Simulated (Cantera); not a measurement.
Input: 1 mol C2H2, 0.35 mol O2, 0.27 mol N2, held at 1.00 bar.

These are equilibrium values from Cantera (NASA tables, ideal gas, pure condensed phases), not measurements of a reactor. Candidate condensed phases: C, C6H6, C7H8, C8H18, H2O; 136 gas species. The numbers say what is thermodynamically allowed, not how fast it happens. All values below are at 898 K.

Base state: H2 0.411, N2 0.176, H2O 0.133, CO 0.129, CO2 0.0972, CH4 0.0540, NH3 0.000136 (mole fractions); condensed: C(graphite).

Task: What changes in the equilibrium state with this change: O2 from 0.35 to 0.098 mol?

Result: 
```
species             before     after
----------------  --------  --------
H2                   0.411     0.545
N2                   0.176     0.218
CH4                 0.0540    0.0951
CO2                 0.0972    0.0164
CO                   0.129    0.0528
H2O                  0.133    0.0727
NH3               0.000136  0.000231
C(graphite), mol      1.57      1.80
```
